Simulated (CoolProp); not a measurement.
A single-stage vapour-compression cycle with the fluid: evaporating at 215.15 K (dew point), condensing at 259.15 K (bubble point), superheat 0 K, subcooling 8 K, compressor efficiency 0.65, no pressure losses. The same conditions are run with several fluids, on thermodynamics alone (safety and materials aside).

Values from CoolProp's reference Helmholtz-energy equation of state of each fluid (R1234yf: Lemmon 2022; R410A: Lemmon 2003; chlorine: Thol 2021; R227EA: Lemmon 2016; R115: Lemmon 2016; R1123: Akasaka 2020). Blends and air are pseudo-pure fits.

| fluid | cooling COP | pressure ratio | discharge temperature (K) | refrigerating effect (kJ/kg) | volumetric capacity (kJ/m³) |
|---|---|---|---|---|---|
| R1234yf | 2.82 | 8.05 | 286.4 | 152 | 234 |
| R410A | 2.77 | 6.99 | 326.2 | 228 | 686 |
| chlorine | 2.68 | 7.37 | 423.0 | 266 | 328 |
| R227EA | 2.77 | 10.3 | 274.3 | 111 | 116 |
| R115 | 2.75 | 6.88 | 275.2 | 98.5 | 349 |
| R1123 | 2.76 | 5.89 | 304.1 | 175 | 1000 |
